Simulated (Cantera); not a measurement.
Cantera run, input and output.

```python
import numpy as np
import cantera as ct

gas = ct.Solution("gri30.yaml")
gas.TPX = 1450, 101325, {'C2H4': 0.013, 'O2': 0.027, 'N2': 1}
reactor = ct.IdealGasConstPressureReactor(gas, energy="off", clone=False)
net = ct.ReactorNet([reactor])
net.rtol, net.atol = 1e-08, 1e-18
show = ['C2H4', 'O2', 'H2', 'CO', 'H2O2']
times = np.geomspace(3e-06, 200, 10)

steps = ct.SolutionArray(gas, extra=["t"])
rows = []
print(f"{'t/s':>10s}{'T/K':>9s}{'P/Pa':>11s}" + "".join(f"{s:>11s}" for s in show))
for t in times:
    while net.time < t:
        t_next = net.step()
        steps.append(gas.state, t=t_next)
    rows.append([np.interp(t, steps.t, y) for y in (steps.T, steps.P, *steps(*show).X.T)])
    print(f"{t:10.3e}{rows[-1][0]:9.1f}{rows[-1][1]:11.4g}" + "".join(f"{x:11.3e}" for x in rows[-1][2:]))
rate = np.gradient(steps.T, steps.t)
print("integrator steps:", len(steps.t))
if steps.T.max() > steps.T[0] + 200:
    print(f"time of steepest temperature rise: {steps.t[rate.argmax()]:.4e} s")
gas.TPX = 1450, 101325, {'C2H4': 0.013, 'O2': 0.027, 'N2': 1}
gas.equilibrate("TP")
print(f"equilibrium (TP): T = {gas.T:.1f} K  " + "  ".join(f"{s} {gas[s].X[0]:.3e}" for s in show))
```

Result:

```
       t/s      T/K       P/Pa       C2H4         O2         H2         CO       H2O2
 3.000e-06   1450.0  1.013e+05  1.250e-02  2.596e-02  1.557e-07  8.081e-11  2.577e-19
 2.220e-05   1450.0  1.013e+05  1.250e-02  2.596e-02  1.163e-06  1.059e-08  5.427e-15
 1.643e-04   1450.0  1.013e+05  3.971e-03  1.636e-02  5.982e-03  9.585e-03  6.514e-07
 1.216e-03   1450.0  1.013e+05  2.407e-20  9.496e-05  7.127e-03  1.420e-02  2.476e-08
 9.004e-03   1450.0  1.013e+05  1.278e-19  1.226e-06  8.651e-03  1.391e-02  1.153e-09
 6.664e-02   1450.0  1.013e+05  3.903e-19  1.775e-08  8.777e-03  1.401e-02  2.257e-11
 4.932e-01   1450.0  1.013e+05  6.026e-19  2.256e-10  8.788e-03  1.403e-02  2.933e-13
 3.651e+00   1450.0  1.013e+05  5.460e-19  1.194e-11  8.785e-03  1.402e-02  1.682e-14
 2.702e+01   1450.0  1.013e+05  3.189e-19  3.307e-12  8.782e-03  1.402e-02  4.748e-15
 2.000e+02   1450.0  1.013e+05  1.189e-19  2.945e-12  8.782e-03  1.402e-02  4.226e-15
integrator steps: 3038
equilibrium (TP): T = 1450.0 K  C2H4 6.730e-20  O2 2.948e-12  H2 8.788e-03  CO 1.403e-02  H2O2 4.240e-15
```

Cantera simulation using GRI-Mech 3.0 (53 species, 325 reactions); the numbers are that mechanism's predictions, not measurements. GRI-Mech 3.0 was tuned for natural gas; its chemistry of ethylene as a main component is partial and can be far from experiment. The temperature is held fixed by assumption; the heat of reaction is taken as removed at once.
